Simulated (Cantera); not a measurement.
Source: NASA polynomial tables (part measured, part estimated), evaluated in Cantera. Values are per mole of reaction as written; species without (g) are pure solids or liquids, kept so even where they would boil at 1 bar.

**Question.** Between 400 and 600 K, where is each reaction favourable under standard conditions?
- Cl2(g) + N2(g) + 8 H(g) → 2 NH4Cl
- N(g) + 4 H(g) + Cl(g) → NH4Cl
- 2 HCl(g) + 3 H2(g) + 2 N(g) → 2 NH4Cl

**Answer.** 
- Cl2(g) + N2(g) + 8 H(g) → 2 NH4Cl: ΔG° is -1915 kJ at 400 K and -1686 kJ at 600 K; it stays negative (K > 1). ΔH° is -2377 kJ and ΔS° -1152 J/K at 600 K.
- N(g) + 4 H(g) + Cl(g) → NH4Cl: ΔG° is -1507 kJ at 400 K and -1369 kJ at 600 K; it stays negative (K > 1). ΔH° is -1786 kJ and ΔS° -695 J/K at 600 K.
- 2 HCl(g) + 3 H2(g) + 2 N(g) → 2 NH4Cl: ΔG° is -1037 kJ at 400 K and -863 kJ at 600 K; it stays negative (K > 1). ΔH° is -1380 kJ and ΔS° -861 J/K at 600 K.
